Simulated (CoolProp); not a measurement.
A single-stage vapour-compression cycle with the fluid: evaporating at 246.15 K (dew point), condensing at 278.15 K (bubble point), superheat 10 K, subcooling 0 K, compressor efficiency 0.6, no pressure losses. The same conditions are run with several fluids, on thermodynamics alone (safety and materials aside).

Model: reference Helmholtz-energy equation of state of each fluid (CH2F2 (R32): Tillner-Roth 1997; nitrous oxide: Lemmon 2006; R22: Kamei 1995; ethane: Bücker 2006; R236FA: Pan 2012; R1123: Akasaka 2020), in CoolProp.

Problem. Rank CH2F2 (R32), nitrous oxide, R22, ethane, R236FA, R1123 by cooling COP, highest first.

Solution. R236FA (4.05), R22 (4.01), CH2F2 (R32) (3.89), R1123 (3.82), nitrous oxide (3.47), ethane (3.43)

```
fluid          pressure ratio  discharge temperature (K)  refrigerating effect (kJ/kg)  volumetric capacity (kJ/m³)
-------------  --------------  -------------------------  ----------------------------  ---------------------------
CH2F2 (R32)              3.08                      353.0                           308                         2510
nitrous oxide            2.44                      340.8                           234                         8200
R22                      3.15                      335.0                           195                         1540
ethane                   2.31                      318.0                           299                         5840
R236FA                   4.31                      302.4                           141                          314
R1123                    2.79                      314.9                           161                         3050
```
